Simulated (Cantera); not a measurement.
# Titanium nitride, carbide and oxide coatings: Ti + N2 + CH4

Charge: 1 mol Ti, 9.8 mol N2, 0.72 mol CH4, at 22.0 Pa.

These are equilibrium values from Cantera (NASA tables, ideal gas, pure condensed phases), not measurements of a reactor. Candidate condensed phases: C, C6H6, C7H8, C8H18, Ti, TiC, TiN; 93 gas species. Mutual solubility and eutectic melting of coexisting phases are not modelled. TiN, TiC: taken at fixed stoichiometry. Condensed phases not in the tables: solid solutions among these carbides, nitrides and lower oxides. Equilibrium is a limit: real reactors are often held back by kinetics, nucleation or transport.

```csv
T (°C),x N2,x H2,x H,x Ti,x HCN,x HNC,x CN,n C(graphite),n TiN(s),n TiC(s)
900,0.866,0.134,2.91e-6,<1e-12,1.87e-5,8.12e-8,<1e-12,0.720,1.00,0
1000,0.866,0.134,1.76e-5,<1e-12,5.44e-5,3.85e-7,1.10e-11,0.719,1.00,0
1100,0.870,0.130,8.08e-5,<1e-12,6.18e-5,6.65e-7,1.04e-10,0,0.281,0.719
1200,0.870,0.130,0.000307,1.65e-11,5.61e-5,8.66e-7,5.78e-10,0,0.281,0.719
1300,0.870,0.129,0.000985,1.03e-9,5.16e-5,1.09e-6,2.59e-9,0,0.281,0.719
1400,0.869,0.128,0.00275,3.87e-8,4.79e-5,1.34e-6,9.72e-9,0,0.281,0.719
1500,0.867,0.126,0.00680,9.61e-7,4.47e-5,1.59e-6,3.14e-8,0,0.281,0.719
1600,0.864,0.121,0.0151,1.69e-5,4.15e-5,1.84e-6,8.94e-8,0,0.280,0.720
1700,0.857,0.112,0.0305,0.000221,3.80e-5,2.06e-6,2.28e-7,0,0.278,0.720
```
x: gas mole fraction; n: condensed amount in mol.

From 900 °C to 1000 °C the condensed part is C(graphite) + TiN(s). From 1100 °C to 1700 °C the condensed part is TiC(s) + TiN(s).
